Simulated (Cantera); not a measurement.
## Ignition delay

Mixture: 5.06 % C2H4, 27.1 % O2, 67.8 % N2, equivalence ratio 0.56, at 7500 Torr, adiabatic and at constant volume. Ignition delay is the time to a rise of 400 K.

Computed with Cantera and GRI-Mech 3.0 (53 species, 325 reactions). GRI-Mech 3.0 was tuned for natural gas; its chemistry of ethylene as a main component is partial and can be far from experiment.

```tsv
T0 (K)	delay (ms)
1175	1.36
1225	0.423
1275	0.143
1325	0.0518
1375	0.0210
1425	0.0106
1475	0.00648
```

apparent activation energy between 1375 and 1475 K: 200 kJ/mol
